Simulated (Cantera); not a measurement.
A perfectly stirred reactor is fed with C₂H₆ : O₂ : N₂ = 0.016 : 0.0046 : 1 (molar parts), equivalence ratio 12, at 500000 Pa; it is held at 1450 K, and followed from long to short residence time.

Detailed kinetics in Cantera: GRI-Mech 3.0 (53 species, 325 reactions). GRI-Mech 3.0 stops at C3 and has no aromatics, soot or wall deposition, so with more carbon than oxygen in the feed, carbon stays in small species such as C2H2 where larger ones or solid carbon would form.

x: mole fraction; the columns are a selection and need not sum to one.

| τ (s) | x C₂H₆ | x O₂ | x NO | x O | x C₂H | x CO | x CH₃ |
|---|---|---|---|---|---|---|---|
| 27 | 2.81e-6 | 5.19e-6 | 1.75e-11 | 1.12e-11 | 3.78e-10 | 0.00607 | 2.67e-6 |
| 6.6 | 7.57e-6 | 1.94e-5 | 6.87e-11 | 4.62e-11 | 4.57e-10 | 0.00524 | 4.26e-6 |
| 1.6 | 2.17e-5 | 5.91e-5 | 2.44e-10 | 1.90e-10 | 6.37e-10 | 0.00491 | 6.99e-6 |
| 0.41 | 5.36e-5 | 0.000132 | 6.57e-10 | 7.03e-10 | 1.04e-9 | 0.00484 | 1.07e-5 |
| 0.10 | 0.000126 | 0.000261 | 1.51e-9 | 2.64e-9 | 1.86e-9 | 0.00481 | 1.62e-5 |
| 0.025 | 0.000289 | 0.000477 | 3.03e-9 | 9.45e-9 | 3.25e-9 | 0.00466 | 2.47e-5 |
| 0.0062 | ? | ? | ? | ? | ? | ? | ? |
| 0.0015 | 0.00184 | 0.00152 | 7.20e-9 | 1.11e-7 | 6.60e-9 | 0.00335 | 6.68e-5 |
| 0.00038 | ? | ? | ? | ? | ? | ? | ? |

**Question.** Fill in the missing entries.

**Answer.** 
- 0.0062, x C₂H₆: 0.000700
- 0.0062, x O₂: 0.000851
- 0.0062, x NO: 5.29e-9
- 0.0062, x O: 3.32e-8
- 0.0062, x C₂H: 5.12e-9
- 0.0062, x CO: 0.00427
- 0.0062, x CH₃: 3.97e-5
- 0.00038, x C₂H₆: 0.00479
- 0.00038, x O₂: 0.00272
- 0.00038, x NO: 5.08e-9
- 0.00038, x O: 2.56e-7
- 0.00038, x C₂H: 5.26e-9
- 0.00038, x CO: 0.00167
- 0.00038, x CH₃: 0.000107
